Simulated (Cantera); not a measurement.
Input (Python, Cantera) and output of one run.

```python
import numpy as np
import cantera as ct

gas_names = """
    O2 H2O
""".split()
cond_names = """
    Cu(cr) CuO(s) CuO2H2(s) Cu2O(s)
""".split()


# ... load() reads the species with a 1 bar reference pressure and builds the phases ...
species = {s.name: s for s in load("nasa_gas.yaml", gas_names) + load("nasa_condensed.yaml", cond_names)}
T = 1200
g = {n: (s.thermo.h(T) - T * s.thermo.s(T)) / (ct.gas_constant * T * np.log(10)) for n, s in species.items()}
valid = cond_names  # the entries whose range holds T


def stable(la, lb):
    # potentials (over RT ln 10) of the two non-metals from log10 p(O2) and log10 p(H2O) in bar
    mu = {}
    mu["O"] = (g["O2"] + la) / 2
    mu["H"] = (g["H2O"] + lb - 1 * mu["O"]) / 2
    cost = {}
    for n in valid:
        c = species[n].composition
        cost[n] = (g[n] - sum(c.get(e, 0) * m for e, m in mu.items())) / c["Cu"]
    return min(cost, key=cost.get)


results = []
for lb in [0, -1.2, -2.5, -3.8, -5, -6.2, -7.5, -8.8, -10, -11.2, -12.5, -13.8, -15]:
    row = [stable(la, lb) for la in [-20, -18.5, -17, -15.5, -14, -12.5, -11, -9.5, -8, -6.5, -5, -3.5, -2, -0.5, 1]]
    results.append(row)
    print(f"{lb:6.1f}  " + " ".join(f"{valid.index(n):x}" for n in row))
print("key: " + ", ".join(f"{i:x} {n}" for i, n in enumerate(valid)))
```

It prints:

```
   0.0  0 0 0 0 0 0 0 0 0 3 3 3 3 1 1
  -1.2  0 0 0 0 0 0 0 0 0 3 3 3 3 1 1
  -2.5  0 0 0 0 0 0 0 0 0 3 3 3 3 1 1
  -3.8  0 0 0 0 0 0 0 0 0 3 3 3 3 1 1
  -5.0  0 0 0 0 0 0 0 0 0 3 3 3 3 1 1
  -6.2  0 0 0 0 0 0 0 0 0 3 3 3 3 1 1
  -7.5  0 0 0 0 0 0 0 0 0 3 3 3 3 1 1
  -8.8  0 0 0 0 0 0 0 0 0 3 3 3 3 1 1
 -10.0  0 0 0 0 0 0 0 0 0 3 3 3 3 1 1
 -11.2  0 0 0 0 0 0 0 0 0 3 3 3 3 1 1
 -12.5  0 0 0 0 0 0 0 0 0 3 3 3 3 1 1
 -13.8  0 0 0 0 0 0 0 0 0 3 3 3 3 1 1
 -15.0  0 0 0 0 0 0 0 0 0 3 3 3 3 1 1
key: 0 Cu(cr), 1 CuO(s), 2 CuO2H2(s), 3 Cu2O(s)
```

Source: NASA polynomial tables (part measured, part estimated), evaluated in Cantera. Part of the grid cannot be reached: there another gas would pass 10 bar, or a non-metal would condense.
